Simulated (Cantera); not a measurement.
**Premixed flame**

A freely propagating, adiabatic, planar premixed flame of C2H6 : O2 : N2 = 1 : 3.89 : 10.1 (molar parts), unburnt at 525 K and 9.20 bar; mixture-averaged transport, grid criteria slope 0.08 and curve 0.16, no radiation.

Computed with Cantera and GRI-Mech 3.0 (53 species, 325 reactions). Burning velocities carry a grid error of a few per cent, more on coarse grids.

```json
[
 {"z (mm)": "-0.104", "T (K)": "525", "u (m/s)": "1.04", "x C2H6": "0.0666", "x O2": "0.259", "x CH2O": "3.41e-7", "x H2O": "9.49e-5", "x CH2CO": "3.04e-8", "x HCO": "<1e-8"},
 {"z (mm)": "-0.0691", "T (K)": "528", "u (m/s)": "1.04", "x C2H6": "0.0665", "x O2": "0.259", "x CH2O": "3.17e-6", "x H2O": "0.000599", "x CH2CO": "3.33e-7", "x HCO": "<1e-8"},
 {"z (mm)": "-0.0518", "T (K)": "536", "u (m/s)": "1.06", "x C2H6": "0.0663", "x O2": "0.257", "x CH2O": "1.63e-5", "x H2O": "0.00214", "x CH2CO": "2.02e-6", "x HCO": "<1e-8"},
 {"z (mm)": "-0.0346", "T (K)": "598", "u (m/s)": "1.19", "x C2H6": "0.0646", "x O2": "0.250", "x CH2O": "0.000171", "x H2O": "0.0114", "x CH2CO": "2.93e-5", "x HCO": "<1e-8"},
 {"z (mm)": "-0.0173", "T (K)": "1018", "u (m/s)": "2.09", "x C2H6": "0.0472", "x O2": "0.206", "x CH2O": "0.00178", "x H2O": "0.0583", "x CH2CO": "0.000477", "x HCO": "2.75e-7"},
 {"z (mm)": "-0.00864", "T (K)": "1496", "u (m/s)": "3.14", "x C2H6": "0.0205", "x O2": "0.154", "x CH2O": "0.00275", "x H2O": "0.104", "x CH2CO": "0.00139", "x HCO": "1.80e-5"},
 {"z (mm)": "0", "T (K)": "1963", "u (m/s)": "4.19", "x C2H6": "0.00136", "x O2": "0.0972", "x CH2O": "0.00109", "x H2O": "0.146", "x CH2CO": "0.00160", "x HCO": "7.73e-5"},
 {"z (mm)": "0.00864", "T (K)": "2193", "u (m/s)": "4.68", "x C2H6": "4.44e-6", "x O2": "0.0644", "x CH2O": "0.000148", "x H2O": "0.164", "x CH2CO": "0.000363", "x HCO": "2.48e-5"},
 {"z (mm)": "0.0173", "T (K)": "2292", "u (m/s)": "4.87", "x C2H6": "<1e-8", "x O2": "0.0512", "x CH2O": "1.08e-5", "x H2O": "0.168", "x CH2CO": "3.24e-5", "x HCO": "2.35e-6"},
 {"z (mm)": "0.0346", "T (K)": "2409", "u (m/s)": "5.07", "x C2H6": "<1e-8", "x O2": "0.0419", "x CH2O": "4.84e-8", "x H2O": "0.172", "x CH2CO": "1.72e-7", "x HCO": "1.49e-7"},
 {"z (mm)": "0.0691", "T (K)": "2526", "u (m/s)": "5.27", "x C2H6": "<1e-8", "x O2": "0.0359", "x CH2O": "<1e-8", "x H2O": "0.177", "x CH2CO": "<1e-8", "x HCO": "5.69e-8"},
 {"z (mm)": "0.138", "T (K)": "2606", "u (m/s)": "5.41", "x C2H6": "<1e-8", "x O2": "0.0321", "x CH2O": "<1e-8", "x H2O": "0.181", "x CH2CO": "<1e-8", "x HCO": "2.56e-8"},
 {"z (mm)": "0.277", "T (K)": "2637", "u (m/s)": "5.46", "x C2H6": "<1e-8", "x O2": "0.0305", "x CH2O": "<1e-8", "x H2O": "0.183", "x CH2CO": "<1e-8", "x HCO": "1.75e-8"}
]
```
x: mole fraction of selected species; z is measured from the peak of heat release.

- laminar burning velocity: 104 cm/s
- thermal thickness: 0.0346 mm
- peak x(CH2O): 0.00279
- peak x(CH2CO): 0.00183
- peak x(HCO): 7.73e-5
- grid points: 158
